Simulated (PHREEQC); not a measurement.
## Metal-bearing waste water: an equilibrium model

A solution holds 21 mmol/kgw CuSO4 and 0.25 mmol/kgw NiCl2, at 25 °C. Closed to the air; pH follows from the charge balance.

All values are PHREEQC results (ion-association model, wateq4f.dat), not measurements.

Problem. Give the saturation index SI = log(IAP/K) of Brochantite (Cu4(OH)6SO4), Antlerite (Cu3(OH)4SO4), before anything precipitates. Which could form?

Solution. Brochantite +2.24; Antlerite +1.96. Supersaturated: Brochantite, Antlerite. (pH 4.77.)
